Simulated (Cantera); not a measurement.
Cantera with NASA thermochemical tables; ideal gases at 1 bar, condensed phases pure. Values are per mole of reaction as written; species without (g) are pure solids or liquids, kept so even where they would boil at 1 bar.

Task: Between 300 and 750 K, where is each reaction favourable under standard conditions?
- 4 H2(g) + SrCl2 + 2 N(g) ⇌ Sr + 2 NH4Cl

Result: 
- 4 H2(g) + SrCl2 + 2 N(g) ⇌ Sr + 2 NH4Cl: ΔG° is -536 kJ at 300 K and -223 kJ at 750 K; it stays negative (K > 1). ΔH° is -742 kJ and ΔS° -693 J/K at 750 K.
